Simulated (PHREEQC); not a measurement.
Predominance of Mn at 25 °C: total Mn 1e-06 mol/kgw, S(6) 0.00094, in an inert sodium salt; pH is set by adding NaOH or an inert acid, and the ionic strength runs from 0.10 to 0.25 mol/kgw over the map. No CO2 enters from the air. The second axis is pe, inside the stability field of water, with full redox equilibrium; S(-2) is shut off. Only these solids could form: Pyrochroite, Pyrolusite, Manganite, Hausmannite, Bixbyite.  Each point names the form that holds most of the Mn.

Computed with PHREEQC (ion-association model, wateq4f.dat).

Task: Which form predominates at each of these points? (1) pH 13, pe -9 (Eh -0.53 V); (2) pH 3, pe 7 (Eh 0.41 V); (3) pH 12, pe 6 (Eh 0.35 V); (4) pH 1, pe 7 (Eh 0.41 V); (5) pH 13, pe -7 (Eh -0.41 V); (6) pH 8, pe 11 (Eh 0.65 V); (7) pH 12, pe 1 (Eh 0.06 V).

Result: (1) Pyrochroite (solid); (2) Mn+2; (3) Pyrolusite (solid); (4) Mn+2; (5) Pyrochroite (solid); (6) Pyrolusite (solid); (7) Hausmannite (solid).

Phases and species missing from the database can't appear, and slow reactions may keep a real system off this map.
